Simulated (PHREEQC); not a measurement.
Consider water at 31 °C with 0.011 mol ZnSO4, 0.00037 mol NaCl and 0.00016 mol FeSO4 per kg of water. Closed to the air; pH follows from the charge balance.

The numbers come from PHREEQC with the ion-association model, phreeqc.dat.

### Question
Give the saturation index SI = log(IAP/K) of Melanterite (FeSO4:7H2O), Zn(OH)2(e) (Zn(OH)2), before anything precipitates. Which could form?

### Answer
Melanterite -4.49; Zn(OH)2(e) -2.60. All of them are undersaturated. (pH 5.66.)
